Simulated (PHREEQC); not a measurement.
PHREEQC input (ion-association model, wateq4f.dat):

```
SOLUTION 1
  temp 75
  units mol/kgw
  pH 7 charge
  C(4) 0.006
  K 0.012
  N(5) 0.0141
  Fe(3) 0.0047
  S(6) 0.00022
  Cu(2) 0.00022
END
```

Output:

```
Initial solution 1.

-----------------------------Solution composition------------------------------

	Elements           Molality       Moles

	C(4)              6.000e-03   6.000e-03
	Cu(2)             2.200e-04   2.200e-04
	Fe(3)             4.700e-03   4.700e-03
	K                 1.200e-02   1.200e-02
	N(5)              1.410e-02   1.410e-02
	S(6)              2.200e-04   2.200e-04

----------------------------Description of solution----------------------------

                                       pH  =   5.694      Charge balance
                                       pe  =   4.000
                        Activity of water  =   0.999
                 Ionic strength (mol/kgw)  =   1.613e-02
                       Mass of water (kg)  =   1.000e+00
                 Total alkalinity (eq/kg)  =   2.600e-03
                       Total CO2 (mol/kg)  =   6.000e-03
                       Temperature (°C)  =  75.00
                  Electrical balance (eq)  =   9.232e-17
 Percent error, 100*(Cat-|An|)/(Cat+|An|)  =   0.00
                               Iterations  =   8
                                  Total H  = 1.110244e+02
                                  Total O  = 5.557338e+01

----------------------------Distribution of species----------------------------

                                               Log       Log       Log    mole V
   Species          Molality    Activity  Molality  Activity     Gamma  cm³/mol

   H+              2.279e-06   2.023e-06    -5.642    -5.694    -0.052      0.00
   OH-             1.113e-07   9.639e-08    -6.954    -7.016    -0.062     (0)
   H2O             5.551e+01   9.994e-01     1.744    -0.000     0.000     18.48
C(4)          6.000e-03
   CO2             4.671e-03   4.688e-03    -2.331    -2.329     0.002     (0)
   HCO3-           1.262e-03   1.103e-03    -2.899    -2.957    -0.058     (0)
   CuHCO3+         5.008e-05   4.353e-05    -4.300    -4.361    -0.061     (0)
   CuCO3           1.722e-05   1.728e-05    -4.764    -4.762     0.002     (0)
   CO3-2           6.987e-08   4.087e-08    -7.156    -7.389    -0.233     (0)
   Cu(CO3)2-2      1.558e-09   8.891e-10    -8.808    -9.051    -0.244     (0)
Cu(2)         2.200e-04
   Cu+2            1.331e-04   7.872e-05    -3.876    -4.104    -0.228     (0)
   CuHCO3+         5.008e-05   4.353e-05    -4.300    -4.361    -0.061     (0)
   CuCO3           1.722e-05   1.728e-05    -4.764    -4.762     0.002     (0)
   Cu2(OH)2+2      8.137e-06   4.645e-06    -5.090    -5.333    -0.244     (0)
   CuSO4           2.462e-06   2.471e-06    -5.609    -5.607     0.002     (0)
   CuOH+           4.477e-07   3.889e-07    -6.349    -6.410    -0.061     (0)
   Cu(OH)2         3.998e-07   4.013e-07    -6.398    -6.397     0.002     (0)
   Cu(CO3)2-2      1.558e-09   8.891e-10    -8.808    -9.051    -0.244     (0)
   Cu(OH)3-        1.374e-14   1.194e-14   -13.862   -13.923    -0.061     (0)
   Cu(OH)4-2       2.062e-21   1.177e-21   -20.686   -20.929    -0.244     (0)
Fe(3)         4.700e-03
   Fe(OH)2+        3.453e-03   3.019e-03    -2.462    -2.520    -0.058     (0)
   Fe(OH)3         1.238e-03   1.242e-03    -2.907    -2.906     0.002     (0)
   FeOH+2          6.268e-06   3.639e-06    -5.203    -5.439    -0.236     (0)
   Fe(OH)4-        3.577e-06   3.128e-06    -5.447    -5.505    -0.058     (0)
   Fe2(OH)2+4      5.721e-10   6.073e-11    -9.243   -10.217    -0.974     (0)
   FeSO4+          3.400e-10   2.967e-10    -9.469    -9.528    -0.059     (0)
   Fe+3            2.680e-10   9.172e-11    -9.572   -10.038    -0.466     (0)
   Fe3(OH)4+5      2.451e-11   7.370e-13   -10.611   -12.133    -1.522     (0)
   Fe(SO4)2-       1.010e-12   8.777e-13   -11.996   -12.057    -0.061     (0)
   FeHSO4+2        3.882e-15   2.216e-15   -14.411   -14.654    -0.244     (0)
H(0)          3.770e-23
   H2              1.885e-23   1.892e-23   -22.725   -22.723     0.002     (0)
K             1.200e-02
   K+              1.198e-02   1.038e-02    -1.922    -1.984    -0.062     (0)
   KSO4-           2.014e-05   1.761e-05    -4.696    -4.754    -0.058     (0)
N(5)          1.410e-02
   NO3-            1.410e-02   1.218e-02    -1.851    -1.914    -0.064     (0)
O(0)          1.527e-33
   O2              7.635e-34   7.663e-34   -33.117   -33.116     0.002     (0)
S(6)          2.200e-04
   SO4-2           1.973e-04   1.144e-04    -3.705    -3.942    -0.237     (0)
   KSO4-           2.014e-05   1.761e-05    -4.696    -4.754    -0.058     (0)
   CuSO4           2.462e-06   2.471e-06    -5.609    -5.607     0.002     (0)
   HSO4-           9.186e-08   7.999e-08    -7.037    -7.097    -0.060     (0)
   FeSO4+          3.400e-10   2.967e-10    -9.469    -9.528    -0.059     (0)
   Fe(SO4)2-       1.010e-12   8.777e-13   -11.996   -12.057    -0.061     (0)
   FeHSO4+2        3.882e-15   2.216e-15   -14.411   -14.654    -0.244     (0)

------------------------------Saturation indices-------------------------------

  Phase               SI** log IAP   log K(348 K,   1 atm)

  Antlerite        -1.77      6.52    8.29  Cu3(OH)4SO4
  Azurite           4.05      4.55    0.50  Cu3(OH)2(CO3)2
  Brochantite      -1.54     13.80   15.34  Cu4(OH)6SO4
  Chalcanthite     -5.56     -8.05   -2.49  CuSO4:5H2O
  CO2(g)           -0.46     -2.33   -1.87  CO2
  Cu(OH)2           0.25      7.28    7.03  Cu(OH)2
  Cu2(OH)3NO3      -0.45      6.96    7.41  Cu2(OH)3NO3
  CuCO3            -1.86    -11.49   -9.63  CuCO3
  CuOCuSO4         -8.55     -0.76    7.79  CuO:CuSO4
  CuSO4            -9.15     -8.05    1.10  CuSO4
  Fe(OH)3(a)        2.15      7.04    4.89  Fe(OH)3
  Goethite          9.57      7.04   -2.52  FeOOH
  H2(g)           -19.39    -22.72   -3.34  H2
  H2O(g)           -0.40     -0.00    0.40  H2O
  Hematite         21.34     14.09   -7.26  Fe2O3
  Jarosite-K        6.69     -5.82  -12.50  KFe3(SO4)2(OH)6
  JarositeH         1.67     -9.53  -11.20  (H3O)Fe3(SO4)2(OH)6
  Langite           1.18     13.80   12.62  Cu4(OH)6SO4:H2O
  Maghemite         7.70     14.09    6.39  Fe2O3
  Malachite         2.85      5.92    3.07  Cu2(OH)2CO3
  O2(g)           -30.02    -33.12   -3.10  O2
  Tenorite          1.27      7.28    6.02  CuO

**For a gas, SI = log10(fugacity). Fugacity = pressure * phi / 1 atm.
  For ideal gases, phi = 1.
```

No solid was allowed to form. Saturation is exceeded, for instance for Malachite, Jarosite-K; the values hold only as long as no solid forms. Constants without temperature data keep their 25 °C values here. Rows of some solids may be left out of the saturation table. The pe isn't typed and stays at its default of 4, so the indices of metals, sulfur and redox gases mean little. Solids whose constants lack an enthalpy keep their 25 °C log K in the table.
